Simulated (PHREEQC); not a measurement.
Hard or scaling water (model solution)

Dissolve 0.0083 mol/kgw SrCl2, 0.3 mol/kgw Na2SO4 and 0.32 mol/kgw NaCl at 25 °C. Closed to the air; pH follows from the charge balance.

All values are PHREEQC results (ion-association model, phreeqc.dat), not measurements.

Precipitation was switched off in this run.

Question: Estimate the ionic strength, density, activity of water.

Answer: ionic strength 0.986 mol/kgw; density 1.047 g/cm³; activity of water 0.976.

Question: In which forms is Na present?

Answer: Na+ 87 %, NaSO4- 13 % of the Na.

Examples of supersaturated solids here: Celestite. Others may be too. Caution: at this ionic strength the ion-association model is outside its range; a Pitzer model would be the better tool where its parameters exist.
